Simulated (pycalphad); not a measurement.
CALPHAD calculation (pycalphad, COST 507 light-alloy database (1999)), 1 atm. The database dates from 1999; later assessments differ in places, in temperatures and in the compounds included. Kinetics are ignored, which matters at the lower temperatures.

Question: How does the equilibrium phase assembly of Si-77.35Cu (wt.%) change on cooling from 2077 °C to 277 °C?

Answer: 
```json
[
 {"T (°C)": "959.6", "phases above": "liquid", "phases below": "diamond (Si) + liquid"},
 {"T (°C)": "800.5", "phases above": "diamond (Si) + liquid", "phases below": "CU19SI6_ETA + diamond (Si)"}
]
```
Changes were sought between steps of 100 K, so a narrower field can be missed.

Database names, with the compositions (at.%) that they take in these runs: CU19SI6_ETA: Cu 76 Si 24.
